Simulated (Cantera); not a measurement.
Cantera with NASA thermochemical tables; ideal gases at 1 bar, condensed phases pure. Values are per mole of reaction as written; species without (g) are pure solids or liquids, kept so even where they would boil at 1 bar. NbO: taken at fixed stoichiometry.

4 NbO2 + 2 NH3(g) = 3 H2O(g) + 4 NbO + N2O(g), with ΔH° = 949.2 kJ and ΔS° = 367.1 J/K at 300 K.

### Question
How far is the shortcut ΔG° ≈ ΔH°(300 K) − T·ΔS°(300 K) from the full temperature-dependent value at 1023, 1223, 1423, 1623, 1823, 2023, 2223, 2423, 2623, 2823 K?

### Answer
| T (K) | shortcut (kJ) | full (kJ) | difference (kJ) | difference in log10 K | condensed phases |
|---|---|---|---|---|---|
| 1023 | 573.6 | 584.4 | -10.8 | 0.55 | NbO2(s), NbO(s) |
| 1223 | 500.2 | 521.8 | -21.6 | 0.92 | NbO2(s), NbO(s) |
| 1423 | 426.8 | 462.3 | -35.5 | 1.30 | NbO2(s), NbO(s) |
| 1623 | 353.3 | 403.9 | -50.5 | 1.63 | NbO2(s), NbO(s) |
| 1823 | 279.9 | 346.3 | -66.4 | 1.90 | NbO2(s), NbO(s) |
| 2023 | 206.5 | 289.3 | -82.8 | 2.14 | NbO2(s), NbO(s) |
| 2223 | 133.1 | 238.8 | -105.7 | 2.48 | NbO2(l), NbO(l) |
| 2423 | 59.6 | 185.9 | -126.2 | 2.72 | NbO2(l), NbO(l) |
| 2623 | -13.8 | 133.8 | -147.5 | 2.94 | NbO2(l), NbO(l) |
| 2823 | -87.2 | 82.4 | -169.6 | 3.14 | NbO2(l), NbO(l) |
The shortcut ignores heat capacities and the phase changes listed.
